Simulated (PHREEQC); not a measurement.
PHREEQC input (ion-association model, wateq4f.dat):

```
SOLUTION 1
  temp 25
  units mg/kgw
  pH 3.98
  pe 10
  Na 1920
  K 250
  Ca 34.4
  Mg 297
  Cl 1180
  S(6) 4180 as SO4
  Mn(2) 1.83
END
```

Output:

```
Initial solution 1.

-----------------------------Solution composition------------------------------

	Elements           Molality       Moles

	Ca                8.583e-04   8.583e-04
	Cl                3.328e-02   3.328e-02
	K                 6.394e-03   6.394e-03
	Mg                1.222e-02   1.222e-02
	Mn(2)             3.331e-05   3.331e-05
	Na                8.352e-02   8.352e-02
	S(6)              4.351e-02   4.351e-02

----------------------------Description of solution----------------------------

                                       pH  =   3.980
                                       pe  =  10.000
                        Activity of water  =   0.997
                 Ionic strength (mol/kgw)  =   1.405e-01
                       Mass of water (kg)  =   1.000e+00
                 Total alkalinity (eq/kg)  =  -2.750e-04
                       Temperature (°C)  =  25.00
                  Electrical balance (eq)  =  -3.909e-03
 Percent error, 100*(Cat-|An|)/(Cat+|An|)  =  -1.93
                               Iterations  =   6
                                  Total H  = 1.110127e+02
                                  Total O  = 5.568027e+01

----------------------------Distribution of species----------------------------

                                               Log       Log       Log    mole V
   Species          Molality    Activity  Molality  Activity     Gamma  cm³/mol

   H+              1.290e-04   1.047e-04    -3.889    -3.980    -0.091      0.00
   OH-             1.297e-10   9.533e-11    -9.887   -10.021    -0.134     (0)
   H2O             5.551e+01   9.971e-01     1.744    -0.001     0.000     18.07
Ca            8.583e-04
   Ca+2            4.935e-04   1.751e-04    -3.307    -3.757    -0.450     (0)
   CaSO4           3.645e-04   3.765e-04    -3.438    -3.424     0.014     (0)
   CaHSO4+         3.027e-07   2.310e-07    -6.519    -6.636    -0.118     (0)
   CaOH+           3.563e-13   2.766e-13   -12.448   -12.558    -0.110     (0)
Cl            3.328e-02
   Cl-             3.328e-02   2.459e-02    -1.478    -1.609    -0.131     (0)
   MnCl+           9.242e-07   7.038e-07    -6.034    -6.153    -0.118     (0)
   MnCl2           7.314e-09   7.554e-09    -8.136    -8.122     0.014     (0)
   MnCl3-          6.718e-11   5.116e-11   -10.173   -10.291    -0.118     (0)
H(0)          1.503e-31
   H2              7.515e-32   7.762e-32   -31.124   -31.110     0.014     (0)
K             6.394e-03
   K+              5.959e-03   4.403e-03    -2.225    -2.356    -0.131     (0)
   KSO4-           4.343e-04   3.334e-04    -3.362    -3.477    -0.115     (0)
Mg            1.222e-02
   Mg+2            6.384e-03   2.384e-03    -2.195    -2.623    -0.428     (0)
   MgSO4           5.832e-03   6.024e-03    -2.234    -2.220     0.014     (0)
   MgOH+           1.053e-10   8.242e-11    -9.978   -10.084    -0.106     (0)
Mn(2)         3.331e-05
   Mn+2            1.934e-05   7.026e-06    -4.714    -5.153    -0.440     (0)
   MnSO4           1.304e-05   1.347e-05    -4.885    -4.871     0.014     (0)
   MnCl+           9.242e-07   7.038e-07    -6.034    -6.153    -0.118     (0)
   MnCl2           7.314e-09   7.554e-09    -8.136    -8.122     0.014     (0)
   MnCl3-          6.718e-11   5.116e-11   -10.173   -10.291    -0.118     (0)
   MnOH+           2.258e-12   1.720e-12   -11.646   -11.765    -0.118     (0)
   Mn(OH)3-        1.263e-28   9.615e-29   -27.899   -28.017    -0.118     (0)
Na            8.352e-02
   Na+             7.926e-02   6.047e-02    -1.101    -1.218    -0.118     (0)
   NaSO4-          4.255e-03   3.266e-03    -2.371    -2.486    -0.115     (0)
O(0)          1.332e-30
   O2              6.660e-31   6.879e-31   -30.177   -30.162     0.014     (0)
S(6)          4.351e-02
   SO4-2           3.247e-02   1.078e-02    -1.489    -1.967    -0.479     (0)
   MgSO4           5.832e-03   6.024e-03    -2.234    -2.220     0.014     (0)
   NaSO4-          4.255e-03   3.266e-03    -2.371    -2.486    -0.115     (0)
   KSO4-           4.343e-04   3.334e-04    -3.362    -3.477    -0.115     (0)
   CaSO4           3.645e-04   3.765e-04    -3.438    -3.424     0.014     (0)
   HSO4-           1.457e-04   1.097e-04    -3.837    -3.960    -0.123     (0)
   MnSO4           1.304e-05   1.347e-05    -4.885    -4.871     0.014     (0)
   CaHSO4+         3.027e-07   2.310e-07    -6.519    -6.636    -0.118     (0)

------------------------------Saturation indices-------------------------------

  Phase               SI** log IAP   log K(298 K,   1 atm)

  Birnessite      -12.84     30.76   43.60  MnO2
  Brucite         -11.51      5.33   16.84  Mg(OH)2
  Epsomite         -2.46     -4.60   -2.14  MgSO4:7H2O
  Gypsum           -1.15     -5.73   -4.58  CaSO4:2H2O
  H2(g)           -27.96    -31.11   -3.15  H2
  H2O(g)           -1.51     -0.00    1.51  H2O
  Halite           -4.41     -2.83    1.58  NaCl
  Hausmannite     -24.65     36.38   61.03  Mn3O4
  Manganite        -8.56     16.78   25.34  MnOOH
  Mirabilite       -3.30     -4.42   -1.11  Na2SO4:10H2O
  MnCl2:4H2O      -11.09     -8.38    2.71  MnCl2:4H2O
  MnSO4            -9.79     -7.12    2.67  MnSO4
  Nsutite         -11.80     30.76   42.56  MnO2
  O2(g)           -27.27    -30.16   -2.89  O2
  Portlandite     -18.60      4.20   22.80  Ca(OH)2
  Pyrochroite     -12.40      2.80   15.20  Mn(OH)2
  Pyrolusite      -10.62     30.76   41.38  MnO2
  Thenardite       -4.23     -4.40   -0.18  Na2SO4

**For a gas, SI = log10(fugacity). Fugacity = pressure * phi / 1 atm.
  For ideal gases, phi = 1.
```

No solid was allowed to form. Rows of some solids may be left out of the saturation table.
